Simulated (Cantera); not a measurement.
**Ignition delay**

Mixture: C₂H₄ : O₂ : N₂ = 1 : 4.29 : 29.1 (molar parts), at 9.40 bar, adiabatic and at constant volume. Ignition delay is the time to a rise of 400 K.

Cantera simulation using GRI-Mech 3.0 (53 species, 325 reactions); the numbers are that mechanism's predictions, not measurements. GRI-Mech 3.0 was tuned for natural gas; its chemistry of ethylene as a main component is partial and can be far from experiment.

```csv
T0 (K),delay (ms)
1175,2.35
1275,0.207
1375,0.0280
1475,0.00995
1575,0.00549
1675,0.00357
```

```json
{
 "apparent activation energy between 1475 and 1675 K": "110 kJ/mol"
}
```
